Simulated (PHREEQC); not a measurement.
PHREEQC input (ion-association model, phreeqc.dat):

```
SOLUTION 1
  temp 25
  units mol/kgw
  pH 7 charge
  N(5) 0.011
  Cu(2) 0.0055
  S(6) 0.068
  Cl 0.26
  Na 0.26
  C(4) 1 CO2(g) 0
END
```

Output (species under 1e-10 mol/kgw left out):

```
Initial solution 1.

-----------------------------Solution composition------------------------------

	Elements           Molality       Moles

	C(4)              3.105e-02   3.105e-02  Equilibrium with CO2(g)
	Cl                2.600e-01   2.600e-01
	Cu(2)             5.500e-03   5.500e-03
	N(5)              1.100e-02   1.100e-02
	Na                2.600e-01   2.600e-01
	S(6)              6.800e-02   6.800e-02

----------------------------Description of solution----------------------------

                                       pH  =   1.140      Charge balance
                                       pe  =   4.000
    Specific Conductance (µS/cm,  25°C)  = 52188
                        Density (g/cm³)  =   1.01305
                               Volume (L)  =   1.01107
                        Activity of water  =   0.988
                 Ionic strength (mol/kgw)  =   3.795e-01
                       Mass of water (kg)  =   1.000e+00
                 Total alkalinity (eq/kg)  =  -1.360e-01
                       Total CO2 (mol/kg)  =   3.105e-02
                       Temperature (°C)  =  25.00
                  Electrical balance (eq)  =  -1.233e-12
 Percent error, 100*(Cat-|An|)/(Cat+|An|)  =  -0.00
                               Iterations  =  12
                                  Total H  = 1.111484e+02
                                  Total O  = 5.587331e+01

----------------------------Distribution of species----------------------------

                                               Log       Log       Log    mole V
   Species          Molality    Activity  Molality  Activity     Gamma  cm³/mol

   H+              9.370e-02   7.250e-02    -1.028    -1.140    -0.111      0.00
   H2O             5.551e+01   9.877e-01     1.744    -0.005     0.000     18.07
C(4)          3.105e-02
   CO2             3.101e-02   3.384e-02    -1.509    -1.471     0.038     34.43
   (CO2)2          1.926e-05   2.102e-05    -4.715    -4.677     0.038     68.87
   HCO3-           2.897e-07   2.050e-07    -6.538    -6.688    -0.150     26.11
   CuHCO3+         1.473e-07   1.076e-07    -6.832    -6.968    -0.136     (0)
   NaHCO3          1.942e-08   2.119e-08    -7.712    -7.674     0.038      1.80
Cl            2.600e-01
   Cl-             2.592e-01   1.734e-01    -0.586    -0.761    -0.175     18.61
   CuCl+           7.289e-04   4.887e-04    -3.137    -3.311    -0.174      1.44
   CuCl2           4.169e-05   4.550e-05    -4.380    -4.342     0.038     31.02
   CuCl3-          4.174e-08   2.799e-08    -7.379    -7.553    -0.174     (0)
   CuCl4-2         1.025e-10   2.431e-11    -9.989   -10.614    -0.625     (0)
Cu(2)         5.500e-03
   Cu+2            3.870e-03   1.047e-03    -2.412    -2.980    -0.568    -25.54
   CuSO4           8.591e-04   9.376e-04    -3.066    -3.028     0.038     13.09
   CuCl+           7.289e-04   4.887e-04    -3.137    -3.311    -0.174      1.44
   CuCl2           4.169e-05   4.550e-05    -4.380    -4.342     0.038     31.02
   CuHCO3+         1.473e-07   1.076e-07    -6.832    -6.968    -0.136     (0)
   CuCl3-          4.174e-08   2.799e-08    -7.379    -7.553    -0.174     (0)
   CuOH+           2.128e-10   1.427e-10    -9.672    -9.846    -0.174     (0)
   CuCl4-2         1.025e-10   2.431e-11    -9.989   -10.614    -0.625     (0)
N(5)          1.100e-02
   NO3-            1.100e-02   7.013e-03    -1.959    -2.154    -0.195     30.07
Na            2.600e-01
   Na+             2.543e-01   1.838e-01    -0.595    -0.736    -0.141     -0.73
   NaSO4-          5.706e-03   4.039e-03    -2.244    -2.394    -0.150     19.19
   NaHCO3          1.942e-08   2.119e-08    -7.712    -7.674     0.038      1.80
S(6)          6.800e-02
   HSO4-           4.230e-02   3.090e-02    -1.374    -1.510    -0.136     40.80
   SO4-2           1.913e-02   4.384e-03    -1.718    -2.358    -0.640     16.72
   NaSO4-          5.706e-03   4.039e-03    -2.244    -2.394    -0.150     19.19
   CuSO4           8.591e-04   9.376e-04    -3.066    -3.028     0.038     13.09

------------------------------Saturation indices-------------------------------

  Phase               SI** log IAP   log K(298 K,   1 atm)

  CO2(g)           -0.00     -1.47   -1.47  CO2	 Pressure   1.0 atm, phi 0.994
  H2(g)           -10.33    -13.43   -3.10  H2
  H2O(g)           -1.51     -0.01    1.50  H2O
  Halite           -3.07     -1.50    1.57  NaCl
  O2(g)           -62.64    -65.53   -2.89  O2

**For a gas, SI = log10(fugacity). Fugacity = pressure * phi / 1 atm.
  For ideal gases, phi = 1.
```

This is a speciation only: nothing precipitates in the calculation. Rows of some solids may be left out of the saturation table. The pe isn't typed and stays at its default of 4, so the indices of metals, sulfur and redox gases mean little.
